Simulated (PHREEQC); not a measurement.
PHREEQC input (ion-association model, phreeqc.dat):

```
SOLUTION 1
  temp 20
  units mmol/kgw
  pH 7 charge
  Cl 6.8
  K 6.8
END
```

Output (species under 1e-08 mol/kgw left out):

```
Initial solution 1.

-----------------------------Solution composition------------------------------

	Elements           Molality       Moles

	Cl                6.800e-03   6.800e-03
	K                 6.800e-03   6.800e-03

----------------------------Description of solution----------------------------

                                       pH  =   7.080      Charge balance
                                       pe  =   4.000
    Specific Conductance (µS/cm,  20°C)  = 853
                        Density (g/cm³)  =   0.99853
                               Volume (L)  =   1.00198
                        Activity of water  =   1.000
                 Ionic strength (mol/kgw)  =   6.800e-03
                       Mass of water (kg)  =   1.000e+00
                 Total alkalinity (eq/kg)  =   3.756e-19
                       Temperature (°C)  =  20.00
                  Electrical balance (eq)  =   6.417e-14
 Percent error, 100*(Cat-|An|)/(Cat+|An|)  =   0.00
                               Iterations  =   3
                                  Total H  = 1.110124e+02
                                  Total O  = 5.550622e+01

----------------------------Distribution of species----------------------------

                                               Log       Log       Log    mole V
   Species          Molality    Activity  Molality  Activity     Gamma  cm³/mol

   OH-             8.984e-08   8.230e-08    -7.047    -7.085    -0.038     -4.28
   H+              8.984e-08   8.316e-08    -7.047    -7.080    -0.034      0.00
   H2O             5.551e+01   9.998e-01     1.744    -0.000     0.000     18.05
Cl            6.800e-03
   Cl-             6.800e-03   6.232e-03    -2.167    -2.205    -0.038     17.95
K             6.800e-03
   K+              6.800e-03   6.230e-03    -2.167    -2.205    -0.038      8.88

------------------------------Saturation indices-------------------------------

  Phase               SI** log IAP   log K(293 K,   1 atm)

  H2(g)           -22.20    -25.29   -3.09  H2
  H2O(g)           -1.63     -0.00    1.63  H2O
  O2(g)           -40.59    -43.45   -2.85  O2
  Sylvite          -5.29     -4.41    0.87  KCl

**For a gas, SI = log10(fugacity). Fugacity = pressure * phi / 1 atm.
  For ideal gases, phi = 1.
```

Precipitation was switched off in this run. Rows of some solids may be left out of the saturation table. The pe isn't typed and stays at its default of 4, so the indices of metals, sulfur and redox gases mean little.
